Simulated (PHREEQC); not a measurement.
PHREEQC input (ion-association model, phreeqc.dat):

```
SOLUTION 1
  temp 25
  units mg/kgw
  pH 3.74
  pe 10
  Na 814
  K 29.8
  Ca 269
  Mg 103
  Cl 424 charge
  S(6) 1910 as SO4
  Li 0.0407
  F 0.649
END
```

Output (species under 1e-08 mol/kgw left out):

```
Initial solution 1.

-----------------------------Solution composition------------------------------

	Elements           Molality       Moles

	Ca                6.712e-03   6.712e-03
	Cl                1.863e-02   1.863e-02  Charge balance
	F                 3.416e-05   3.416e-05
	K                 7.621e-04   7.621e-04
	Li                5.865e-06   5.865e-06
	Mg                4.237e-03   4.237e-03
	Na                3.541e-02   3.541e-02
	S(6)              1.988e-02   1.988e-02

----------------------------Description of solution----------------------------

                                       pH  =   3.740
                                       pe  =  10.000
    Specific Conductance (µS/cm,  25°C)  = 5146
                        Density (g/cm³)  =   1.00037
                               Volume (L)  =   1.00342
                        Activity of water  =   0.999
                 Ionic strength (mol/kgw)  =   7.175e-02
                       Mass of water (kg)  =   1.000e+00
                 Total alkalinity (eq/kg)  =  -3.622e-04
                       Temperature (°C)  =  25.00
                  Electrical balance (eq)  =  -3.187e-12
 Percent error, 100*(Cat-|An|)/(Cat+|An|)  =  -0.00
                               Iterations  =   8
                                  Total H  = 1.110128e+02
                                  Total O  = 5.558575e+01

----------------------------Distribution of species----------------------------

                                               Log       Log       Log    mole V
   Species          Molality    Activity  Molality  Activity     Gamma  cm³/mol

   H+              2.169e-04   1.820e-04    -3.664    -3.740    -0.076      0.00
   H2O             5.551e+01   9.986e-01     1.744    -0.001     0.000     18.07
Ca            6.712e-03
   Ca+2            4.585e-03   1.966e-03    -2.339    -2.706    -0.368    -17.53
   CaSO4           2.124e-03   2.159e-03    -2.673    -2.666     0.007      7.50
   CaHSO4+         3.227e-06   2.582e-06    -5.491    -5.588    -0.097     (0)
Cl            1.863e-02
   Cl-             1.863e-02   1.472e-02    -1.730    -1.832    -0.102     18.29
F             3.416e-05
   F-              2.631e-05   2.069e-05    -4.580    -4.684    -0.104     -1.09
   HF              5.554e-06   5.646e-06    -5.255    -5.248     0.007     12.50
   MgF+            1.969e-06   1.572e-06    -5.706    -5.804    -0.098    -10.42
   NaF             3.235e-07   3.289e-07    -6.490    -6.483     0.007      7.26
K             7.621e-04
   K+              7.312e-04   5.763e-04    -3.136    -3.239    -0.103      9.20
   KSO4-           3.095e-05   2.500e-05    -4.509    -4.602    -0.093     34.33
Li            5.865e-06
   Li+             5.710e-06   4.647e-06    -5.243    -5.333    -0.089     -1.19
   LiSO4-          1.558e-07   1.253e-07    -6.807    -6.902    -0.095     (0)
Mg            4.237e-03
   Mg+2            2.597e-03   1.150e-03    -2.585    -2.939    -0.354    -21.23
   MgSO4           1.637e-03   1.664e-03    -2.786    -2.779     0.007      5.84
   MgF+            1.969e-06   1.572e-06    -5.706    -5.804    -0.098    -10.42
Na            3.541e-02
   Na+             3.435e-02   2.762e-02    -1.464    -1.559    -0.095     -1.15
   NaSO4-          1.058e-03   8.548e-04    -2.976    -3.068    -0.093     15.86
   NaF             3.235e-07   3.289e-07    -6.490    -6.483     0.007      7.26
S(6)          1.988e-02
   SO4-2           1.489e-02   6.175e-03    -1.827    -2.209    -0.382     15.40
   CaSO4           2.124e-03   2.159e-03    -2.673    -2.666     0.007      7.50
   MgSO4           1.637e-03   1.664e-03    -2.786    -2.779     0.007      5.84
   NaSO4-          1.058e-03   8.548e-04    -2.976    -3.068    -0.093     15.86
   HSO4-           1.365e-04   1.092e-04    -3.865    -3.962    -0.097     40.49
   KSO4-           3.095e-05   2.500e-05    -4.509    -4.602    -0.093     34.33
   CaHSO4+         3.227e-06   2.582e-06    -5.491    -5.588    -0.097     (0)
   LiSO4-          1.558e-07   1.253e-07    -6.807    -6.902    -0.095     (0)

------------------------------Saturation indices-------------------------------

  Phase               SI** log IAP   log K(298 K,   1 atm)

  Fluorite         -1.48    -12.07  -10.60  CaF2
  Gypsum           -0.34     -4.92   -4.58  CaSO4:2H2O
  H2(g)           -27.53    -30.63   -3.10  H2
  H2O(g)           -1.50     -0.00    1.50  H2O
  Halite           -4.96     -3.39    1.57  NaCl
  O2(g)           -28.23    -31.12   -2.89  O2
  Sylvite          -5.97     -5.07    0.90  KCl

**For a gas, SI = log10(fugacity). Fugacity = pressure * phi / 1 atm.
  For ideal gases, phi = 1.
```

No solid was allowed to form. Rows of some solids may be left out of the saturation table.
